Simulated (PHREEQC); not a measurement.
PHREEQC input (ion-association model, wateq4f.dat):

```
SOLUTION 1
  temp 25
  units mol/kgw
  pH 7 charge
  Cl 0.0144
  Cu(2) 0.0072
  B 0.0034
  F 0.0136
  S(6) 0.14
  Na 0.28
END
```

Output:

```
Initial solution 1.

-----------------------------Solution composition------------------------------

	Elements           Molality       Moles

	B                 3.400e-03   3.400e-03
	Cl                1.440e-02   1.440e-02
	Cu(2)             7.200e-03   7.200e-03
	F                 1.360e-02   1.360e-02
	Na                2.800e-01   2.800e-01
	S(6)              1.400e-01   1.400e-01

----------------------------Description of solution----------------------------

                                       pH  =   2.982      Charge balance
                                       pe  =   4.000
                        Activity of water  =   0.993
                 Ionic strength (mol/kgw)  =   3.631e-01
                       Mass of water (kg)  =   1.000e+00
                 Total alkalinity (eq/kg)  =  -1.360e-02
                       Temperature (°C)  =  25.00
                  Electrical balance (eq)  =  -2.603e-11
 Percent error, 100*(Cat-|An|)/(Cat+|An|)  =  -0.00
                               Iterations  =  12
                                  Total H  = 1.110231e+02
                                  Total O  = 5.606987e+01

----------------------------Distribution of species----------------------------

                                               Log       Log       Log    mole V
   Species          Molality    Activity  Molality  Activity     Gamma  cm³/mol

   H+              1.345e-03   1.043e-03    -2.871    -2.982    -0.110      0.00
   OH-             1.448e-11   9.534e-12   -10.839   -11.021    -0.182     (0)
   H2O             5.551e+01   9.929e-01     1.744    -0.003     0.000     18.07
B             3.400e-03
   BF4-            1.922e-03   1.197e-03    -2.716    -2.922    -0.206     (0)
   H3BO3           1.002e-03   1.089e-03    -2.999    -2.963     0.036     (0)
   BF3OH-          3.007e-04   1.873e-04    -3.522    -3.727    -0.206     (0)
   BF2(OH)2-       1.748e-04   1.089e-04    -3.757    -3.963    -0.206     (0)
   BF(OH)3-        1.040e-06   6.477e-07    -5.983    -6.189    -0.206     (0)
   H2BO3-          9.648e-10   6.010e-10    -9.016    -9.221    -0.206     (0)
Cl            1.440e-02
   Cl-             1.437e-02   9.577e-03    -1.843    -2.019    -0.176     (0)
   CuCl+           3.357e-05   2.262e-05    -4.474    -4.646    -0.172     (0)
   CuCl2           1.070e-07   1.163e-07    -6.971    -6.934     0.036     (0)
   CuCl3-          5.868e-12   3.953e-12   -11.232   -11.403    -0.172     (0)
   CuCl4-2         7.871e-16   1.898e-16   -15.104   -15.722    -0.618     (0)
Cu(2)         7.200e-03
   CuSO4           3.934e-03   4.277e-03    -2.405    -2.369     0.036     (0)
   Cu+2            3.200e-03   8.775e-04    -2.495    -3.057    -0.562     (0)
   CuCl+           3.357e-05   2.262e-05    -4.474    -4.646    -0.172     (0)
   CuF+            3.265e-05   2.386e-05    -4.486    -4.622    -0.136     (0)
   CuCl2           1.070e-07   1.163e-07    -6.971    -6.934     0.036     (0)
   CuOH+           1.240e-08   8.357e-09    -7.906    -8.078    -0.172     (0)
   Cu2(OH)2+2      1.071e-10   3.056e-11    -9.970   -10.515    -0.545     (0)
   Cu(OH)2         1.529e-11   1.663e-11   -10.815   -10.779     0.036     (0)
   CuCl3-          5.868e-12   3.953e-12   -11.232   -11.403    -0.172     (0)
   CuCl4-2         7.871e-16   1.898e-16   -15.104   -15.722    -0.618     (0)
   Cu(OH)3-        1.306e-21   9.542e-22   -20.884   -21.020    -0.136     (0)
   Cu(OH)4-2       6.357e-31   1.813e-31   -30.197   -30.742    -0.545     (0)
F             1.360e-02
   F-              2.270e-03   1.494e-03    -2.644    -2.826    -0.182     (0)
   HF              2.149e-03   2.336e-03    -2.668    -2.631     0.036     (0)
   BF4-            1.922e-03   1.197e-03    -2.716    -2.922    -0.206     (0)
   BF3OH-          3.007e-04   1.873e-04    -3.522    -3.727    -0.206     (0)
   BF2(OH)2-       1.748e-04   1.089e-04    -3.757    -3.963    -0.206     (0)
   NaF             1.416e-04   1.540e-04    -3.849    -3.812     0.036     (0)
   CuF+            3.265e-05   2.386e-05    -4.486    -4.622    -0.136     (0)
   HF2-            2.034e-05   1.339e-05    -4.692    -4.873    -0.182     (0)
   H2F2            1.308e-05   1.422e-05    -4.883    -4.847     0.036     (0)
   BF(OH)3-        1.040e-06   6.477e-07    -5.983    -6.189    -0.206     (0)
H(0)          1.416e-17
   H2              7.078e-18   7.695e-18   -17.150   -17.114     0.036     (0)
Na            2.800e-01
   Na+             2.497e-01   1.791e-01    -0.603    -0.747    -0.144     (0)
   NaSO4-          3.017e-02   2.143e-02    -1.520    -1.669    -0.149     (0)
   NaF             1.416e-04   1.540e-04    -3.849    -3.812     0.036     (0)
O(0)          0.000e+00
   O2              0.000e+00   0.000e+00   -58.195   -58.159     0.036     (0)
S(6)          1.400e-01
   SO4-2           1.024e-01   2.387e-02    -0.990    -1.622    -0.632     (0)
   NaSO4-          3.017e-02   2.143e-02    -1.520    -1.669    -0.149     (0)
   CuSO4           3.934e-03   4.277e-03    -2.405    -2.369     0.036     (0)
   HSO4-           3.518e-03   2.420e-03    -2.454    -2.616    -0.163     (0)

------------------------------Saturation indices-------------------------------

  Phase               SI** log IAP   log K(298 K,   1 atm)

  Antlerite        -7.17      1.12    8.29  Cu3(OH)4SO4
  Atacamite        -6.54      0.80    7.34  Cu2(OH)3Cl
  Brochantite     -11.32      4.02   15.34  Cu4(OH)6SO4
  Chalcanthite     -2.05     -4.69   -2.64  CuSO4:5H2O
  Cu(OH)2          -5.74      2.90    8.64  Cu(OH)2
  CuF2             -8.09     -8.71   -0.62  CuF2
  CuF2:2H2O        -4.16     -8.71   -4.55  CuF2:2H2O
  CuOCuSO4        -13.30     -1.77   11.53  CuO:CuSO4
  CuSO4            -7.69     -4.68    3.01  CuSO4
  H2(g)           -13.96    -17.11   -3.15  H2
  H2O(g)           -1.51     -0.00    1.51  H2O
  Halite           -4.35     -2.77    1.58  NaCl
  Langite         -12.77      4.02   16.79  Cu4(OH)6SO4:H2O
  Melanothallite  -10.82     -7.09    3.73  CuCl2
  Mirabilite       -2.03     -3.15   -1.11  Na2SO4:10H2O
  O2(g)           -55.27    -58.16   -2.89  O2
  Tenorite         -4.72      2.90    7.62  CuO
  Thenardite       -2.94     -3.12   -0.18  Na2SO4

**For a gas, SI = log10(fugacity). Fugacity = pressure * phi / 1 atm.
  For ideal gases, phi = 1.
```

No solid was allowed to form. Real BF4- forms and hydrolyses slowly; the run takes it at equilibrium. Rows of some solids may be left out of the saturation table. The pe isn't typed and stays at its default of 4, so the indices of metals, sulfur and redox gases mean little.
